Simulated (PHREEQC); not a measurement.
# Acid mine or pickling water (model solution)

A made-up water analysis in mg/L, 25 °C, pH 3.49, pe 10.5: Na 366; K 0.268; Ca 128; Mg 32.3; Cl 41.3; S(6) as SO4 688; Mn(2) 0.164; Al 3.06.

Cl is adjusted to close the charge balance.
Valence states are taken as typed.

All values are PHREEQC results (ion-association model, phreeqc.dat), not measurements.

Q: Give the saturation index SI = log(IAP/K) of Gibbsite (Al(OH)3), Halite (NaCl), Al(OH)3(a) (Al(OH)3), before anything precipitates. Which could form?

A: Gibbsite -2.78; Halite -5.46; Al(OH)3(a) -5.47. All of them are undersaturated. (pH 3.49.)

A positive SI says that a solid can form, not how fast.
